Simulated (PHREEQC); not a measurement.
PHREEQC input (ion-association model, phreeqc.dat):

```
SOLUTION 1
  temp 25
  units mmol/kgw
  pH 7 charge
  Cl 1.58
  Pb 0.79
  Br 9.7
  K 9.7
END
```

Output (species under 1e-10 mol/kgw left out):

```
Initial solution 1.

-----------------------------Solution composition------------------------------

	Elements           Molality       Moles

	Br                9.700e-03   9.700e-03
	Cl                1.580e-03   1.580e-03
	K                 9.700e-03   9.700e-03
	Pb                7.900e-04   7.900e-04

----------------------------Description of solution----------------------------

                                       pH  =   5.568      Charge balance
                                       pe  =   4.000
    Specific Conductance (µS/cm,  25°C)  = 1506
                        Density (g/cm³)  =   0.99807
                               Volume (L)  =   1.00331
                        Activity of water  =   1.000
                 Ionic strength (mol/kgw)  =   1.162e-02
                       Mass of water (kg)  =   1.000e+00
                 Total alkalinity (eq/kg)  =   1.652e-16
                       Temperature (°C)  =  25.00
                  Electrical balance (eq)  =   3.369e-15
 Percent error, 100*(Cat-|An|)/(Cat+|An|)  =   0.00
                               Iterations  =   6
                                  Total H  = 1.110124e+02
                                  Total O  = 5.550622e+01

----------------------------Distribution of species----------------------------

                                               Log       Log       Log    mole V
   Species          Molality    Activity  Molality  Activity     Gamma  cm³/mol

   H+              2.975e-06   2.703e-06    -5.526    -5.568    -0.042      0.00
   OH-             4.189e-09   3.743e-09    -8.378    -8.427    -0.049     -4.02
   H2O             5.551e+01   9.996e-01     1.744    -0.000     0.000     18.07
Br            9.700e-03
   Br-             9.497e-03   8.470e-03    -2.022    -2.072    -0.050     24.63
   PbBr+           2.015e-04   1.805e-04    -3.696    -3.744    -0.048     (0)
   PbBr2           7.132e-07   7.151e-07    -6.147    -6.146     0.001     (0)
Cl            1.580e-03
   Cl-             1.558e-03   1.393e-03    -2.808    -2.856    -0.049     18.15
   PbCl+           2.240e-05   2.007e-05    -4.650    -4.698    -0.048      8.01
   PbCl2           4.418e-08   4.430e-08    -7.355    -7.354     0.001     34.97
K             9.700e-03
   K+              9.700e-03   8.670e-03    -2.013    -2.062    -0.049      9.07
Pb            7.900e-04
   Pb+2            5.623e-04   3.619e-04    -3.250    -3.441    -0.191    -15.31
   PbBr+           2.015e-04   1.805e-04    -3.696    -3.744    -0.048     (0)
   PbCl+           2.240e-05   2.007e-05    -4.650    -4.698    -0.048      8.01
   PbOH+           2.913e-06   2.610e-06    -5.536    -5.583    -0.048     (0)
   PbBr2           7.132e-07   7.151e-07    -6.147    -6.146     0.001     (0)
   Pb2OH+3         5.698e-08   2.114e-08    -7.244    -7.675    -0.431     (0)
   PbCl2           4.418e-08   4.430e-08    -7.355    -7.354     0.001     34.97
   Pb(OH)2         3.744e-10   3.754e-10    -9.427    -9.425     0.001     (0)

------------------------------Saturation indices-------------------------------

  Phase               SI** log IAP   log K(298 K,   1 atm)

  H2(g)           -19.19    -22.29   -3.10  H2
  H2O(g)           -1.50     -0.00    1.50  H2O
  O2(g)           -44.92    -47.81   -2.89  O2
  Pb(OH)2          -0.46      7.69    8.15  Pb(OH)2
  Sylvite          -5.82     -4.92    0.90  KCl

**For a gas, SI = log10(fugacity). Fugacity = pressure * phi / 1 atm.
  For ideal gases, phi = 1.
```

Precipitation was switched off in this run. Rows of some solids may be left out of the saturation table. The pe isn't typed and stays at its default of 4, so the indices of metals, sulfur and redox gases mean little.
